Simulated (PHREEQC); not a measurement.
A solution holds 0.0086 mol CuSO4, 1.88e-05 mol HCl and 0.0003 mol FeCl3 per kg of water, at 25 °C. Closed to the air; pH follows from the charge balance.

Equilibrium calculation in PHREEQC: ion-association model, wateq4f.dat.

### Question
Give the saturation index SI = log(IAP/K) of Atacamite (Cu2(OH)3Cl), Antlerite (Cu3(OH)4SO4), Cu(OH)2 (Cu(OH)2), before anything precipitates. Which could form?

### Answer
Atacamite -4.36; Antlerite -3.47; Cu(OH)2 -3.76. All of them are undersaturated. (pH 3.67.)
